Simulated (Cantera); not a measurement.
A Cantera script and what it prints.

```python
import numpy as np
import cantera as ct

gas_names = """
    C CF CF2 CF3 CF4 CH CHF3 CH2 CH2F2 CH3 CH3F CH4 C2 C2F2 C2F4 C2H C2HF C2H2,acetylene C2H2,vinylidene
    C2H3,vinyl C2H4 C2H5 C2H6 C3 C3H3,propargyl C3H4,allene C3H4,propyne C3H4,cyclo- C3H5,allyl
    C3H6,propylene C3H6,cyclo- C3H7,n-propyl C3H7,i-propyl C3H8 C4 C4H2 C4H4,1,3-cyclo- C4H6,butadiene
    C4H6,2-butyne C4H6,cyclo- C4H8,1-butene C4H8,cis2-buten C4H8,tr2-butene C4H8,isobutene C4H8,cyclo-
    C4H9,n-butyl C4H9,i-butyl C4H9,s-butyl C4H9,t-butyl C4H10,isobutane C4H10,n-butane C5 C5H6,1,3cyclo-
    C5H8,cyclo- C5H10,1-pentene C5H10,cyclo- C5H11,pentyl C5H11,t-pentyl C5H12,n-pentane C5H12,i-pentane
    CH3C(CH3)2CH3 C6H2 C6H5,phenyl C6H6 C6H10,cyclo- C6H12,1-hexene C6H12,cyclo- C6H13,n-hexyl
    C7H7,benzyl C7H8 C7H14,1-heptene C7H15,n-heptyl C7H16,n-heptane C8H8,styrene C8H10,ethylbenz
    C8H16,1-octene C8H17,n-octyl C8H18,isooctane C8H18,n-octane C9H19,n-nonyl C10H8,naphthale
    C10H21,n-decyl C12H9,o-bipheny C12H10,bipheny F F2 H HF H2 H2F2 H3F3 H4F4 H5F5 H6F6 H7F7
""".split()
cond_names = """
    C(gr) C6H6(L) C7H8(L) C8H18(L),n-octa
""".split()


def load(file, names, dense=False):
    # The tables refer to 1 bar. Condensed volumes are neglected.
    table = {s.name: s for s in ct.Species.list_from_file(file)}
    out = []
    for n in names:
        d = dict(table[n].input_data)
        d["thermo"] = dict(d["thermo"], **{"reference-pressure": 1e5})
        if dense:
            d["equation-of-state"] = {"model": "constant-volume", "density": "1e6 g/cm^3"}
        out.append(ct.Species.from_dict(d))
    return out


gas = ct.Solution(thermo="ideal-gas", species=load("nasa_gas.yaml", gas_names))
cond = {s.name: ct.Solution(thermo="fixed-stoichiometry", species=[s], name=s.name)
        for s in load("nasa_condensed.yaml", cond_names, dense=True)}
atoms = {
    'CF4': {'C': 1, 'F': 4},
    'H2': {'H': 2},
}
top_T = {'C(gr)': 4500}  # K; cautious upper limits of use, not melting points


def equilibrate(T, P, feed):
    n = {}
    for name, mol in feed.items():
        for a, k in atoms[name].items():
            n[a] = n.get(a, 0.0) + k * mol
    gas.TPX = T, P, n
    mass = sum(n.values()) * gas.mean_molecular_weight
    gas.equilibrate("TP")
    valid = [c for c in cond.values() if c.min_temp <= T <= top_T.get(c.name, c.max_temp)]
    mix = ct.Mixture([(gas, mass / gas.mean_molecular_weight)] + [(c, 0.0) for c in valid])
    mix.T, mix.P = T, P
    mix.equilibrate("TP", solver="vcs", rtol=1e-11, max_steps=5000)
    return mix


results = []
T = 3273  # K
P = 10  # Pa
for m in [0.13, 0.35, 0.57, 0.78, 1, 1.2, 1.4, 1.7, 1.9, 2.1]:
    feed = {'CF4': 1, 'H2': m}  # mol
    mix = equilibrate(T, P, feed)
    results.append((T, P, feed, dict(zip(mix.species_names, mix.species_moles))))

top = {s: max(r[3][s] / sum(r[3][g] for g in gas_names) for r in results) for s in gas_names}
cols = sorted((s for s in top if top[s] > 1e-05), key=lambda s: -top[s])[:6]
seen = [c for c in cond_names if any(r[3].get(c, 0) > 1e-12 for r in results)]
print("log10 of partial pressures in bar; condensed amounts in mol")
print(f"{'n(H2)':>10s}" + "".join(f"{s[:9]:>10s}" for s in cols + seen))
for T, P, feed, n in results:
    ng = sum(n[g] for g in gas_names)
    print(f"{feed['H2']:10.4g}" + "".join(f"{np.log10(max(n[s] / ng * P / 1e5, 1e-99)):10.3f}" for s in cols)
          + "".join(f"{n.get(c, 0):10.4g}" for c in seen))
```

Output:

```
log10 of partial pressures in bar; condensed amounts in mol
     n(H2)         F         H         C        HF        C2        CF
      0.13    -4.117    -5.328    -4.759    -6.498    -6.314    -6.326
      0.35    -4.153    -4.929    -4.789    -6.136    -6.375    -6.393
      0.57    -4.187    -4.747    -4.817    -5.988    -6.432    -6.455
      0.78    -4.217    -4.638    -4.843    -5.909    -6.484    -6.511
         1    -4.247    -4.556    -4.869    -5.857    -6.535    -6.566
       1.2    -4.272    -4.500    -4.891    -5.826    -6.579    -6.614
       1.4    -4.296    -4.455    -4.912    -5.805    -6.621    -6.659
       1.7    -4.330    -4.402    -4.942    -5.785    -6.681    -6.722
       1.9    -4.351    -4.373    -4.961    -5.777    -6.719    -6.763
       2.1    -4.371    -4.348    -4.979    -5.773    -6.755    -6.801
```

Cantera equilibrium calculation (NASA polynomials, part measured and part estimated; ideal gas, pure solids and liquids).
